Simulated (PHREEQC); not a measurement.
PHREEQC input (Pitzer model, pitzer.dat):

```
SOLUTION 1
  temp 25
  units mol/kgw
  pH 7 charge
  Br 2.5
  Na 2.5
END
```

Output (species under 1e-10 mol/kgw left out):

```
Initial solution 1.

-----------------------------Solution composition------------------------------

	Elements           Molality       Moles

	Br                2.500e+00   2.500e+00
	Na                2.500e+00   2.500e+00

----------------------------Description of solution----------------------------

                                       pH  =   6.676      Charge balance
                                       pe  =   4.000
    Specific Conductance (µS/cm,  25°C)  = 154480
                        Density (g/cm³)  =   1.17688
                               Volume (L)  =   1.06828
                        Activity of water  =   0.908
                 Ionic strength (mol/kgw)  =   2.500e+00
                       Mass of water (kg)  =   1.000e+00
                 Total alkalinity (eq/kg)  =   1.773e-16
                       Temperature (°C)  =  25.00
                  Electrical balance (eq)  =  -6.236e-14
 Percent error, 100*(Cat-|An|)/(Cat+|An|)  =  -0.00
                               Iterations  =   6
                         Gamma iterations  =   4
                      Osmotic coefficient  =   1.06641
                         Density of water  =   0.99704
                                  Total H  = 1.110124e+02
                                  Total O  = 5.550622e+01

----------------------------Distribution of species----------------------------

                                                    MacInnes  MacInnes
                                MacInnes       Log       Log       Log    mole V
   Species          Molality    Activity  Molality  Activity     Gamma  cm³/mol

   OH-             1.124e-07   4.365e-08    -6.949    -7.360    -0.411      0.08
   H+              1.124e-07   2.106e-07    -6.949    -6.676     0.273      0.00
   H2O             5.551e+01   9.084e-01     1.744    -0.042     0.000     18.07
Br            2.500e+00
   Br-             2.500e+00   1.590e+00     0.398     0.201    -0.197     25.81
Na            2.500e+00
   Na+             2.500e+00   2.311e+00     0.398     0.364    -0.034      0.32

------------------------------Saturation indices-------------------------------

  Phase               SI** log IAP   log K(298 K,   1 atm)

  H2O(g)           -1.54     -0.04    1.50  H2O

**For a gas, SI = log10(fugacity). Fugacity = pressure * phi / 1 atm.
  For ideal gases, phi = 1.
```

Precipitation was switched off in this run. Rows of some solids may be left out of the saturation table. The pe isn't typed and stays at its default of 4, so the indices of metals, sulfur and redox gases mean little.
